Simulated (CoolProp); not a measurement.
A single-stage vapour-compression cycle with the fluid: evaporating at 253.15 K (dew point), condensing at 280.15 K (bubble point), superheat 0 K, subcooling 2 K, compressor efficiency 0.6, no pressure losses. The same conditions are run with several fluids, on thermodynamics alone (safety and materials aside).

Values from CoolProp's reference Helmholtz-energy equation of state of each fluid (CH2F2 (R32): Tillner-Roth 1997; R141b: Lemmon 2006; nitrous oxide: Lemmon 2006; isopentane: Lemmon 2006; ethane: Bücker 2006; R134a: Tillner-Roth 1994).

Question: Rank CH2F2 (R32), R141b, nitrous oxide, isopentane, ethane, R134a by cooling COP, highest first.

Answer: R141b (5.27), isopentane (5.21), R134a (5.11), CH2F2 (R32) (5.00), nitrous oxide (4.47), ethane (4.37)

```json
[
 {"fluid": "CH2F2 (R32)", "pressure ratio": "2.49", "discharge temperature (K)": "328.1", "refrigerating effect (kJ/kg)": "301", "volumetric capacity (kJ/m³)": "3360"},
 {"fluid": "R141b", "pressure ratio": "3.70", "discharge temperature (K)": "310.6", "refrigerating effect (kJ/kg)": "219", "volumetric capacity (kJ/m³)": "127"},
 {"fluid": "nitrous oxide", "pressure ratio": "2.07", "discharge temperature (K)": "318.1", "refrigerating effect (kJ/kg)": "224", "volumetric capacity (kJ/m³)": "10500"},
 {"fluid": "isopentane", "pressure ratio": "3.45", "discharge temperature (K)": "294.7", "refrigerating effect (kJ/kg)": "324", "volumetric capacity (kJ/m³)": "151"},
 {"fluid": "ethane", "pressure ratio": "1.98", "discharge temperature (K)": "302.9", "refrigerating effect (kJ/kg)": "282", "volumetric capacity (kJ/m³)": "7300"},
 {"fluid": "R134a", "pressure ratio": "2.82", "discharge temperature (K)": "301.0", "refrigerating effect (kJ/kg)": "180", "volumetric capacity (kJ/m³)": "1220"}
]
```
